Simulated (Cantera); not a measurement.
A closed system holds: 1 mol CH3SiH3, a varied amount of C2H4, 1500 mol H2, equilibrated at 10.0 mbar.

Cantera equilibrium calculation (NASA polynomials, part measured and part estimated; ideal gas, pure solids and liquids). Candidate condensed phases: C, C6H6, C7H8, C8H18, Si, SiC; 87 gas species. The feed counts by its element totals alone. Equilibrium is a limit: real reactors are often held back by kinetics, nucleation or transport.

Stable condensed phases, one row left out:

```
T in K \ n(C2H4) in mol
         0.021 0.061   0.1  0.14  0.18  0.22  0.26   0.3  0.34  0.38  0.41  0.45
   2298      A     A     A     A     A     A     A     A     A     A     A     A
   2198      A     A     A     A     A     A     A     A     A     A     A     A
   2098      A     A     A     A     A     A     A     A     A     A     A     A
   1998      B     B     B     B     B     B     B     B     B     B     B     B
   1798      B     B     B     B     B     B     C     C     C     C     C     C
   1698      B     B     B     C     C     C     C     C     C     C     C     C
   1598      B     C     C     C     C     C     C     C     C     C     C     C
   1498      B     C     C     C     C     C     C     C     C     C     C     C
   1398      B     C     C     C     C     C     C     C     C     C     C     C
```

A: gas only; B: SiC; C: C + SiC.

**Question.** Give the row for 1898 K.

**Answer.** 0.021: SiC; 0.061: SiC; 0.1: SiC; 0.14: SiC; 0.18: SiC; 0.22: SiC; 0.26: SiC; 0.3: SiC; 0.34: SiC; 0.38: SiC; 0.41: SiC; 0.45: SiC.
